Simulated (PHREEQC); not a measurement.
PHREEQC input (ion-association model, phreeqc.dat):

```
SOLUTION 1
  temp 80
  units mol/kgw
  pH 7 charge
  F 0.0024
  N(-3) 4.3e-05
  Cl 0.14
  Na 0.14
END
```

Output (species under 1e-08 mol/kgw left out):

```
Initial solution 1.

-----------------------------Solution composition------------------------------

	Elements           Molality       Moles

	Cl                1.400e-01   1.400e-01
	F                 2.400e-03   2.400e-03
	N(-3)             4.300e-05   4.300e-05
	Na                1.400e-01   1.400e-01

----------------------------Description of solution----------------------------

                                       pH  =   3.198      Charge balance
                                       pe  =   4.000
    Specific Conductance (µS/cm,  80°C)  = 35920
                        Density (g/cm³)  =   0.97732
                               Volume (L)  =   1.03163
                        Activity of water  =   0.995
                 Ionic strength (mol/kgw)  =   1.408e-01
                       Mass of water (kg)  =   1.000e+00
                 Total alkalinity (eq/kg)  =  -2.357e-03
                       Temperature (°C)  =  80.00
                  Electrical balance (eq)  =   1.120e-18
 Percent error, 100*(Cat-|An|)/(Cat+|An|)  =   0.00
                               Iterations  =   8
                                  Total H  = 1.110150e+02
                                  Total O  = 5.550622e+01

----------------------------Distribution of species----------------------------

                                               Log       Log       Log    mole V
   Species          Molality    Activity  Molality  Activity     Gamma  cm³/mol

   H+              7.980e-04   6.338e-04    -3.098    -3.198    -0.100      0.00
   H2O             5.551e+01   9.952e-01     1.744    -0.002     0.000     18.54
Cl            1.400e-01
   Cl-             1.400e-01   1.004e-01    -0.854    -0.998    -0.144     17.88
F             2.400e-03
   HF              1.554e-03   1.605e-03    -2.809    -2.795     0.014     13.90
   F-              8.027e-04   5.703e-04    -3.095    -3.244    -0.148     -2.13
   NaF             3.299e-05   3.408e-05    -4.482    -4.468     0.014      8.44
   HF2-            5.313e-06   3.923e-06    -5.275    -5.406    -0.132     22.82
N(-3)         4.300e-05
   NH4+            4.300e-05   2.956e-05    -4.367    -4.529    -0.163     18.28
Na            1.400e-01
   Na+             1.400e-01   1.038e-01    -0.854    -0.984    -0.130      0.52
   NaF             3.299e-05   3.408e-05    -4.482    -4.468     0.014      8.44

------------------------------Saturation indices-------------------------------

  Phase               SI** log IAP   log K(353 K,   1 atm)

  H2(g)           -14.62    -17.75   -3.13  H2
  H2O(g)           -0.34     -0.00    0.33  H2O
  Halite           -3.59     -1.98    1.61  NaCl
  NH3(g)          -10.02     -9.16    0.86  NH3
  O2(g)           -38.80    -41.90   -3.11  O2

**For a gas, SI = log10(fugacity). Fugacity = pressure * phi / 1 atm.
  For ideal gases, phi = 1.
```

Precipitation was switched off in this run. Species that the database lacks are ignored. Away from 25 °C the constants follow the database's enthalpies or fits; those with neither stay at their 25 °C values. Rows of some solids may be left out of the saturation table. The pe isn't typed and stays at its default of 4, so the indices of metals, sulfur and redox gases mean little. Solids whose constants lack an enthalpy keep their 25 °C log K in the table.
